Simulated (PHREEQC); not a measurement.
A made-up water analysis in mg/L, 25 °C, pH 3.84, pe 12.7:

```tsv
constituent	mg/L
Na	211
K	256
Ca	1300
Mg	178
Cl	1030
S(6) as SO4	3120
B	0.453
Sr	6.18
```

Na is adjusted to close the charge balance.
Valence states are taken as typed.

Equilibrium calculation in PHREEQC: ion-association model, wateq4f.dat.

**Question.** Give the saturation index SI = log(IAP/K) of Gypsum (CaSO4:2H2O), Celestite (SrSO4), Mirabilite (Na2SO4:10H2O), Epsomite (MgSO4:7H2O), Halite (NaCl), before anything precipitates. Which could form?

**Answer.** Gypsum +0.32; Celestite -0.28; Mirabilite -5.56; Epsomite -2.78; Halite -5.48. Supersaturated: Gypsum. (pH 3.84.)
